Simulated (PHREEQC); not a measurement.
Dissolve 0.031 mol SrCl2, 0.006 mol Na2SO4 and 0.046 mol NaCl per kg of water at 23 °C. Closed to the air; pH follows from the charge balance.

All values are PHREEQC results (ion-association model, phreeqc.dat), not measurements.

This is a speciation only: nothing precipitates in the calculation.

Q: Estimate the specific conductance, density.

A: specific conductance 11100 µS/cm; density 1.004 g/cm³.

Q: In which forms is Sr present?

A: Sr+2 93 %, SrSO4 7.0 % of the Sr.

Examples of supersaturated solids here: Celestite. Others may be too.
